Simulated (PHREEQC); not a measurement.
**Hard or scaling water (model solution)**

A solution holds 0.018 mol CaCl2, 0.00053 mol NaF and 0.0004 mol MgSO4 per kg of water, at 75 °C. Closed to the air; pH follows from the charge balance.

Computed with PHREEQC (ion-association model, wateq4f.dat).

Each row changes one thing in this solution. Precipitation was switched off in this run.

```tsv
case	pH	ionic strength (mol/kgw)	Mg+2 (mol/kgw)	SO4-2 (mol/kgw)	MgSO4 (mol/kgw)	NaSO4- (mol/kgw)	SI of Brucite (Mg(OH)2)	SI of Epsomite (MgSO4:7H2O)
as made	6.48	0.0552	0.000380	0.000203	9.77e-6	2.91e-7	-4.80	-6.01
0.0017 mol/kgw CO2 added	4.68	0.0552	0.000380	0.000203	9.76e-6	2.90e-7	-8.41	-6.01
CaCl2 left out	6.54	0.00188	0.000328	0.000346	5.27e-5	9.75e-7	-4.48	-5.28
NaF replaced by NaHS at the same molality	7.85	0.0553	0.000387	0.000203	9.94e-6	2.90e-7	-2.06	-6.01
CaCl2 from 0.018 to 0.027 mol/kgw	6.47	0.0821	0.000384	0.000189	7.19e-6	2.38e-7	-4.88	-6.14
```

Some of these states are supersaturated (in Fluorite, for instance). At this temperature some constants are extrapolated from 25 °C, and those without enthalpy data are left unchanged. The polysulfide entries of wateq4f.dat were taken out for this run.
